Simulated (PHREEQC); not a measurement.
0.22 g of hydrous ferric oxide (600 m²/g; 0.2 weak and 0.005 strong sites per Fe, Dzombak-Morel constants, diffuse double layer) in 1 kg of water with 0.01 mol/kgw of an inert sodium salt and 0.00034 mol/kgw MgCl2, at 25 °C; the pH is set by adding NaOH or the inert anion's acid. Oxygen alone is held at its pressure in air (log pO2 = -0.68). The system is closed to CO2. Precipitation was switched off in this run.

Base run: PHREEQC, ion-association model, wateq4f.dat. Each further column changes one thing. The table gives surface potential ψ (mV).

```
pH     base  background salt from 0.01 to 0.001 mol/kgw  oxide from 0.22 to 1.1 g/kgw  0.0018 mol/kgw ZnSO4 added
-----  ----  ------------------------------------------  ----------------------------  --------------------------
3       201                                           …                           200                          76
3.67    191                                         213                           190                          76
4.33    174                                         192                           173                          75
5.67    124                                         134                           124                           …
6.33     94                                         100                            94                           …
7        61                                          64                            61                          75
7.67     30                                           …                             …                           …
8.33     16                                           …                             1                          94
9.67      4                                           7                           -69                          50
10.33     2                                           4                          -101                          20
11       -1                                           1                          -130                           3
```

Q: What belongs in the gaps?

A: 
- 3, background salt from 0.01 to 0.001 mol/kgw: 226
- 5.67, 0.0018 mol/kgw ZnSO4 added: 66
- 6.33, 0.0018 mol/kgw ZnSO4 added: 65
- 7.67, background salt from 0.01 to 0.001 mol/kgw: 32
- 7.67, oxide from 0.22 to 1.1 g/kgw: 29
- 7.67, 0.0018 mol/kgw ZnSO4 added: 87
- 8.33, background salt from 0.01 to 0.001 mol/kgw: 18

In at least one series the solution becomes supersaturated in solids that the run did not let form, among them Brucite. The oxide is taken as insoluble; below pH 4 it would dissolve.
